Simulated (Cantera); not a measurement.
Input (Python, Cantera) and output of one run.

```python
import numpy as np
import cantera as ct

gas_names = [...]  # 151 gases of nasa_gas.yaml made of C, H, N, O, Si
cond_names = """
    C(gr) C6H6(L) C7H8(L) C8H18(L),n-octa H2O(s) H2O(L) Si(cr) Si(L) SiC(b) SiO2(Lqz) SiO2(hqz) SiO2(L)
    Si2N2O(s) Si3N4(a)
""".split()


# ... load() reads the species with a 1 bar reference pressure and builds the phases ...
atoms = {
    'SiO2': {'Si': 1, 'O': 2},
    'CH4': {'C': 1, 'H': 4},
    'N2': {'N': 2},
    'C': {'C': 1},
}
top_T = {'C(gr)': 4500, 'SiC(b)': 3050, 'Si2N2O(s)': 2100, 'Si3N4(a)': 2400}  # K; cautious upper limits of use, not melting points


# ... equilibrate(T, P, feed) seeds the gas with the atoms and calls Mixture.equilibrate('TP', solver="vcs", rtol=1e-11, max_steps=5000) ...
results = []
feed = {'SiO2': 1, 'CH4': 1.2, 'N2': 6.8, 'C': 3.2}  # mol
P = 100000  # Pa
for T in [898, 1048, 1198, 1348, 1498, 1648, 1798]:
    mix = equilibrate(T, P, feed)
    results.append((T, P, feed, dict(zip(mix.species_names, mix.species_moles))))

top = {s: max(r[3][s] / sum(r[3][g] for g in gas_names) for r in results) for s in gas_names}
cols = sorted((s for s in top if top[s] > 1e-05), key=lambda s: -top[s])[:8]
seen = [c for c in cond_names if any(r[3].get(c, 0) > 1e-12 for r in results)]
print("log10 of partial pressures in bar; condensed amounts in mol")
print(f"{'T/K':>10s}" + "".join(f"{s[:9]:>10s}" for s in cols + seen))
for T, P, feed, n in results:
    ng = sum(n[g] for g in gas_names)
    print(f"{T:10.4g}" + "".join(f"{np.log10(max(n[s] / ng * P / 1e5, 1e-99)):10.3f}" for s in cols)
          + "".join(f"{n.get(c, 0):10.4g}" for c in seen))
```

Output:

```
log10 of partial pressures in bar; condensed amounts in mol
       T/K        N2        H2        CO       CH4       HCN       SiO         H       NH3     C(gr) SiO2(hqz) Si2N2O(s)
       898    -0.124    -0.636    -4.520    -1.767    -6.456   -17.460   -10.279    -3.926     4.245    0.9997 0.0001442
      1048    -0.130    -0.595    -3.040    -2.424    -5.329   -13.207    -8.410    -4.325     4.357    0.9942  0.002922
      1198    -0.136    -0.590    -1.937    -2.975    -4.501   -10.034    -7.016    -4.668     4.283     0.928   0.03599
      1348    -0.172    -0.609    -1.093    -3.452    -3.885    -7.570    -5.940    -4.986     3.611    0.4766    0.2617
      1498    -0.209    -0.629    -0.833    -3.845    -3.401    -5.810    -5.080    -5.254     2.895         0       0.5
      1648    -0.210    -0.630    -0.833    -4.133    -2.983    -4.499    -4.365    -5.434     2.889         0    0.4998
      1798    -0.210    -0.631    -0.833    -4.373    -2.637    -3.413    -3.769    -5.585     2.876         0     0.498
```

Method: chemical equilibrium by Gibbs-energy minimisation in Cantera with the NASA 1993 tables (ideal gas, pure condensed phases). N2 is the only nitrogen source here; it is nearly inert below about 1500 K, so the nitride shown seldom forms there in practice. Mutual solubility and eutectic melting of coexisting phases are not modelled. The tables hold silica as quartz up to 1696 K and as liquid above; real silica turns to tridymite and cristobalite and melts near 1996 K.
